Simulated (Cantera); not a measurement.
Input (Python, Cantera) and output of one run.

```python
import numpy as np
import cantera as ct

gas_names = """
    O2 H2O
""".split()
cond_names = """
    Ca(b) CaO(s) CaO2H2(s)
""".split()


# ... load() reads the species with a 1 bar reference pressure and builds the phases ...
species = {s.name: s for s in load("nasa_gas.yaml", gas_names) + load("nasa_condensed.yaml", cond_names)}
T = 775
g = {n: (s.thermo.h(T) - T * s.thermo.s(T)) / (ct.gas_constant * T * np.log(10)) for n, s in species.items()}
valid = cond_names  # the entries whose range holds T


def stable(la, lb):
    # potentials (over RT ln 10) of the two non-metals from log10 p(O2) and log10 p(H2O) in bar
    mu = {}
    mu["O"] = (g["O2"] + la) / 2
    mu["H"] = (g["H2O"] + lb - 1 * mu["O"]) / 2
    cost = {}
    for n in valid:
        c = species[n].composition
        cost[n] = (g[n] - sum(c.get(e, 0) * m for e, m in mu.items())) / c["Ca"]
    return min(cost, key=cost.get)


results = []
for lb in [0, -1.7, -3.4, -5.1, -6.9, -8.6, -10.3, -12, -13.7, -15.4, -17.1, -18.9, -20.6, -22.3, -24]:
    row = [stable(la, lb) for la in [-23, -21.7, -20.3, -19, -17.7, -16.3, -15, -13.7, -12.3, -11, -9.7, -8.3, -7, -5.7, -4.3, -3, -1.7, -0.3, 1]]
    results.append(row)
    print(f"{lb:6.1f}  " + " ".join(f"{valid.index(n):x}" for n in row))
print("key: " + ", ".join(f"{i:x} {n}" for i, n in enumerate(valid)))
```

Output:

```
   0.0  2 2 2 2 2 2 2 2 2 2 2 2 2 2 2 2 2 2 2
  -1.7  1 1 1 1 1 1 1 1 1 1 1 1 1 1 1 1 1 1 1
  -3.4  1 1 1 1 1 1 1 1 1 1 1 1 1 1 1 1 1 1 1
  -5.1  1 1 1 1 1 1 1 1 1 1 1 1 1 1 1 1 1 1 1
  -6.9  1 1 1 1 1 1 1 1 1 1 1 1 1 1 1 1 1 1 1
  -8.6  1 1 1 1 1 1 1 1 1 1 1 1 1 1 1 1 1 1 1
 -10.3  1 1 1 1 1 1 1 1 1 1 1 1 1 1 1 1 1 1 1
 -12.0  1 1 1 1 1 1 1 1 1 1 1 1 1 1 1 1 1 1 1
 -13.7  1 1 1 1 1 1 1 1 1 1 1 1 1 1 1 1 1 1 1
 -15.4  1 1 1 1 1 1 1 1 1 1 1 1 1 1 1 1 1 1 1
 -17.1  1 1 1 1 1 1 1 1 1 1 1 1 1 1 1 1 1 1 1
 -18.9  1 1 1 1 1 1 1 1 1 1 1 1 1 1 1 1 1 1 1
 -20.6  1 1 1 1 1 1 1 1 1 1 1 1 1 1 1 1 1 1 1
 -22.3  1 1 1 1 1 1 1 1 1 1 1 1 1 1 1 1 1 1 1
 -24.0  1 1 1 1 1 1 1 1 1 1 1 1 1 1 1 1 1 1 1
key: 0 Ca(b), 1 CaO(s), 2 CaO2H2(s)
```

Cantera with NASA thermochemical tables; ideal gases at 1 bar, condensed phases pure.
